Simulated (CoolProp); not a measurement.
The fluid at 293.15 K and 15 MPa is throttled through a valve to 3.61 MPa with no heat exchange. The same conditions are run with several fluids, on thermodynamics alone (safety and materials aside).

Values from CoolProp's reference Helmholtz-energy equation of state of each fluid (R1234ze(E): Thol 2016; R1234ze(Z): Akasaka 2019; R410A: Lemmon 2003; isopentane: Lemmon 2006; hydrogen sulfide: Lemmon 2006). Blends and air are pseudo-pure fits.

Q: Rank R1234ze(E), R1234ze(Z), R410A, isopentane, hydrogen sulfide by temperature change (K), highest first.

A: isopentane (+4.6), R1234ze(Z) (+3.3), R1234ze(E) (+2.4), hydrogen sulfide (+1.2), R410A (-0.1)

| fluid | final density (kg/m³) |
|---|---|
| R1234ze(E) | 1190 |
| R1234ze(Z) | 1240 |
| R410A | 1100 |
| isopentane | 620 |
| hydrogen sulfide | 789 |
